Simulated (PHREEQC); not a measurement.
Consider water at 20 °C with 4.6 mmol/kgw KCl, 0.1 mmol/kgw CuSO4 and 2.1 mmol/kgw Fe(NO3)3. Closed to the air; pH follows from the charge balance.

The numbers come from PHREEQC with the ion-association model, phreeqc.dat.

### Question
Give the saturation index SI = log(IAP/K) of Goethite (FeOOH), Hematite (Fe2O3), Fe(OH)3(a) (Fe(OH)3), Jarosite-K (KFe3(SO4)2(OH)6), before anything precipitates. Which could form?

### Answer
Goethite +5.64; Hematite +13.26; Fe(OH)3(a) -0.07; Jarosite-K +3.16. Supersaturated: Goethite, Hematite, Jarosite-K. (pH 2.83.)
